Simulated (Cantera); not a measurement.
A freely propagating, adiabatic, planar premixed flame of C2H4 : O2 : N2 = 1 : 2.5 : 9.4 (molar parts), equivalence ratio 1.2, unburnt at 448 K and 0.987 atm; mixture-averaged transport, grid criteria slope 0.08 and curve 0.16, no radiation.

Detailed kinetics in Cantera: GRI-Mech 3.0 (53 species, 325 reactions). GRI-Mech 3.0 was tuned for natural gas; its chemistry of ethylene as a main component is partial and can be far from experiment. Burning velocities carry a grid error of a few per cent, more on coarse grids.

x: mole fraction of selected species; z is measured from the peak of heat release.

```tsv
z (mm)	T (K)	u (m/s)	x C2H4	x O2	x CH2	x NO	x HCN	x HO2
-0.679	448	1.70	0.0775	0.194	<1e-8	<1e-8	<1e-8	2.95e-8
-0.452	448	1.71	0.0774	0.194	<1e-8	<1e-8	<1e-8	5.88e-7
-0.339	449	1.71	0.0773	0.193	<1e-8	<1e-8	<1e-8	4.38e-6
-0.226	462	1.77	0.0768	0.192	<1e-8	1.32e-8	<1e-8	4.43e-5
-0.113	741	2.89	0.0664	0.169	8.07e-7	6.13e-7	3.55e-7	0.000638
-0.0565	1203	4.80	0.0425	0.128	1.91e-5	2.70e-6	1.66e-6	0.000826
0	1646	6.71	0.0147	0.0800	9.00e-5	7.68e-6	5.09e-6	0.000351
0.0565	1919	7.91	…	…	…	…	9.59e-6	…
0.113	2028	8.37	0.000136	0.0279	3.96e-5	2.79e-5	9.11e-6	1.20e-5
0.226	2077	8.53	1.78e-7	0.0159	3.94e-7	4.08e-5	2.81e-6	3.85e-6
0.452	2119	8.65	<1e-8	0.0116	<1e-8	4.95e-5	2.22e-7	2.81e-6
0.905	2170	8.82	<1e-8	0.00973	<1e-8	6.01e-5	<1e-8	2.26e-6
1.81	2235	9.04	<1e-8	…	<1e-8	…	<1e-8	…
```

Fill in the missing entries.


- 0.0565, x C2H4: 0.00214
- 0.0565, x O2: 0.0460
- 0.0565, x CH2: 0.000122
- 0.0565, x NO: 1.70e-5
- 0.0565, x HO2: 6.39e-5
- 1.81, x O2: 0.00796
- 1.81, x NO: 7.87e-5
- 1.81, x HO2: 1.75e-6
